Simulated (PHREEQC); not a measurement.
Part of a PHREEQC output (ion-association model, phreeqc.dat) (species under 1e-09 mol/kgw left out):

```
Initial solution 1.

-----------------------------Solution composition------------------------------

	Elements           Molality       Moles

	C(4)              8.064e-06   8.064e-06  Equilibrium with CO2(g)
	K                 9.600e-03   9.600e-03
	S(6)              9.600e-03   9.600e-03

----------------------------Description of solution----------------------------

                                       pH  =   2.174      Charge balance
                                       pe  =   4.000
    Specific Conductance (µS/cm,  20°C)  = 3653
                        Density (g/cm³)  =   1.01270
                               Volume (L)  =   0.98875
                        Activity of water  =   1.000
                 Ionic strength (mol/kgw)  =   2.432e-02
                       Mass of water (kg)  =   1.000e+00
                 Total alkalinity (eq/kg)  =  -9.600e-03
                       Total CO2 (mol/kg)  =   8.064e-06
                       Temperature (°C)  =  20.00
                           Pressure (atm)  = 300.00
                  Electrical balance (eq)  =  -1.713e-14
 Percent error, 100*(Cat-|An|)/(Cat+|An|)  =  -0.00
                               Iterations  =   8
                                  Total H  = 1.110220e+02
                                  Total O  = 5.554463e+01

----------------------------Distribution of species----------------------------

                                               Log       Log       Log    mole V
   Species          Molality    Activity  Molality  Activity     Gamma  cm³/mol

   H+              7.578e-03   6.703e-03    -2.120    -2.174    -0.053      0.00
   H2O             5.551e+01   9.995e-01     1.744    -0.000     0.000     17.81
C(4)          8.064e-06
   CO2             8.063e-06   8.108e-06    -5.094    -5.091     0.002     34.08
K             9.600e-03
   K+              9.383e-03   8.068e-03    -2.028    -2.093    -0.066      9.89
   KSO4-           2.165e-04   1.882e-04    -3.665    -3.725    -0.061     33.60
S(6)          9.600e-03
   SO4-2           7.361e-03   4.151e-03    -2.133    -2.382    -0.249     12.85
   HSO4-           2.022e-03   1.746e-03    -2.694    -2.758    -0.064     39.46
   KSO4-           2.165e-04   1.882e-04    -3.665    -3.725    -0.061     33.60

------------------------------Saturation indices-------------------------------

  Phase               SI** log IAP   log K(293 K, 300 atm)

  CO2(g)           -3.50     -5.09   -1.59  CO2	 Pressure   0.0 atm, phi 1.000
  H2(g)           -12.39    -15.63   -3.24  H2
  H2O(g)           -1.54     -0.00    1.54  H2O
  O2(g)           -60.02    -63.04   -3.01  O2

**For a gas, SI = log10(fugacity). Fugacity = pressure * phi / 1 atm.
  For ideal gases, phi = 1.
```

**Question.** What share of the K does its main species hold, and what mean charge does dissolved K carry?

**Answer.** K+ holds 98 % of the K; over all its species the charge per K is 0.95.

No solid was allowed to form. Under pressure, the constants of complexes without a molar volume in the database are unreliable. Rows of some solids may be left out of the saturation table. The pe isn't typed and stays at its default of 4, so the indices of metals, sulfur and redox gases mean little. Solids without a molar volume get a wrong pressure term in the table.
